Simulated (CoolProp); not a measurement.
Acetone at 297.03 K and 0.00913 MPa is compressed adiabatically to 0.0378 MPa with isentropic efficiency 0.7. Each further row changes one setting.

Computed with CoolProp (reference Helmholtz-energy equation of state, Lemmon 2006). It is a short technical equation, of lower accuracy than the large ones.

```tsv
case	work (kJ/kg)	final temperature (K)	final density (kg/m³)
as stated	92.4	364.6	0.733
efficiency 1	64.7	346.0	0.774
efficiency 0.65	99.5	369.3	0.723
```
